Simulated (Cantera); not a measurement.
What does this Cantera script print?

```python
import numpy as np
import cantera as ct

gas_names = """
    C CF CF2 CF3 CF4 CH CHF3 CH2 CH2F2 CH3 CH3F CH4 C2 C2F2 C2F4 C2H C2HF C2H2,acetylene C2H2,vinylidene
    C2H3,vinyl C2H4 C2H5 C2H6 C3 C3H3,propargyl C3H4,allene C3H4,propyne C3H4,cyclo- C3H5,allyl
    C3H6,propylene C3H6,cyclo- C3H7,n-propyl C3H7,i-propyl C3H8 C4 C4H2 C4H4,1,3-cyclo- C4H6,butadiene
    C4H6,2-butyne C4H6,cyclo- C4H8,1-butene C4H8,cis2-buten C4H8,tr2-butene C4H8,isobutene C4H8,cyclo-
    C4H9,n-butyl C4H9,i-butyl C4H9,s-butyl C4H9,t-butyl C4H10,isobutane C4H10,n-butane C5 C5H6,1,3cyclo-
    C5H8,cyclo- C5H10,1-pentene C5H10,cyclo- C5H11,pentyl C5H11,t-pentyl C5H12,n-pentane C5H12,i-pentane
    CH3C(CH3)2CH3 C6H2 C6H5,phenyl C6H6 C6H10,cyclo- C6H12,1-hexene C6H12,cyclo- C6H13,n-hexyl
    C7H7,benzyl C7H8 C7H14,1-heptene C7H15,n-heptyl C7H16,n-heptane C8H8,styrene C8H10,ethylbenz
    C8H16,1-octene C8H17,n-octyl C8H18,isooctane C8H18,n-octane C9H19,n-nonyl C10H8,naphthale
    C10H21,n-decyl C12H9,o-bipheny C12H10,bipheny F F2 H HF H2 H2F2 H3F3 H4F4 H5F5 H6F6 H7F7
""".split()
cond_names = """
    C(gr) C6H6(L) C7H8(L) C8H18(L),n-octa
""".split()


def load(file, names, dense=False):
    # The tables refer to 1 bar. Condensed volumes are neglected.
    table = {s.name: s for s in ct.Species.list_from_file(file)}
    out = []
    for n in names:
        d = dict(table[n].input_data)
        d["thermo"] = dict(d["thermo"], **{"reference-pressure": 1e5})
        if dense:
            d["equation-of-state"] = {"model": "constant-volume", "density": "1e6 g/cm^3"}
        out.append(ct.Species.from_dict(d))
    return out


gas = ct.Solution(thermo="ideal-gas", species=load("nasa_gas.yaml", gas_names))
cond = {s.name: ct.Solution(thermo="fixed-stoichiometry", species=[s], name=s.name)
        for s in load("nasa_condensed.yaml", cond_names, dense=True)}
atoms = {
    'CH3F': {'C': 1, 'H': 3, 'F': 1},
    'CH4': {'C': 1, 'H': 4},
    'H2': {'H': 2},
}
top_T = {'C(gr)': 4500}  # K; cautious upper limits of use, not melting points


def equilibrate(T, P, feed):
    n = {}
    for name, mol in feed.items():
        for a, k in atoms[name].items():
            n[a] = n.get(a, 0.0) + k * mol
    gas.TPX = T, P, n
    mass = sum(n.values()) * gas.mean_molecular_weight
    gas.equilibrate("TP")
    valid = [c for c in cond.values() if c.min_temp <= T <= top_T.get(c.name, c.max_temp)]
    mix = ct.Mixture([(gas, mass / gas.mean_molecular_weight)] + [(c, 0.0) for c in valid])
    mix.T, mix.P = T, P
    mix.equilibrate("TP", solver="vcs", rtol=1e-11, max_steps=5000)
    return mix


results = []
feed = {'CH3F': 1, 'CH4': 0.072, 'H2': 19}  # mol
T = 2123.15  # K
P = 47000  # Pa
mix = equilibrate(T, P, feed)
results.append((T, P, feed, dict(zip(mix.species_names, mix.species_moles))))
print(gas.report(threshold=0.001))
for i in range(1, mix.n_phases):
    print(f"{mix.phase(i).name:16s} {mix.phase_moles(i):12.5e} mol")
```

It prints:

```
       temperature   2123.2 K
          pressure   47000 Pa
           density   0.0077198 kg/m^3
  mean mol. weight   2.8995 kg/kmol
   phase of matter   gas

                          1 kg             1 kmol
                     ---------------   ---------------
          enthalpy        1.5809e+07        4.5839e+07  J
   internal energy        9.7209e+06        2.8186e+07  J
           entropy             69263        2.0083e+05  J/K
    Gibbs function       -1.3125e+08       -3.8055e+08  J
 heat capacity c_p             11933             34601  J/K
 heat capacity c_v            9065.9             26286  J/K

                      mass frac. Y      mole frac. X     chem. pot. / RT
                     ---------------   ---------------   ---------------
    C2H2,acetylene          0.014082         0.0015681           -26.272
                 H         0.0017711         0.0050944           -10.242
                HF           0.32555          0.047181           -44.098
                H2           0.65775           0.94601           -20.483
     [  +91 minor]        0.00084946         0.0001497

C(gr)             1.00222e+00 mol
```

These are equilibrium values from Cantera (NASA tables, ideal gas, pure condensed phases), not measurements of a reactor.
